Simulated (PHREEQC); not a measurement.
Predominance of Ag at 25 °C: total Ag 6e-05 mol/kgw, in an inert sodium salt; pH is set by adding NaOH or an inert acid, and the ionic strength runs from 0.0012 to 0.14 mol/kgw over the map. No CO2 enters from the air. The second axis is pe, inside the stability field of water, with full redox equilibrium. Only these solids could form: Ag2O, AgMetal.  Each point names the form that holds most of the Ag.

All values are PHREEQC results (ion-association model, wateq4f.dat), not measurements.

**Question.** Which form predominates at each of these points? (1) pH 2, pe 17 (Eh 1.01 V); (2) pH 7, pe 12 (Eh 0.71 V); (3) pH 9, pe 2 (Eh 0.12 V); (4) pH 8, pe 7 (Eh 0.41 V).

**Answer.** (1) Ag+; (2) Ag+; (3) AgMetal (solid); (4) AgMetal (solid).

Phases and species missing from the database can't appear, and slow reactions may keep a real system off this map.
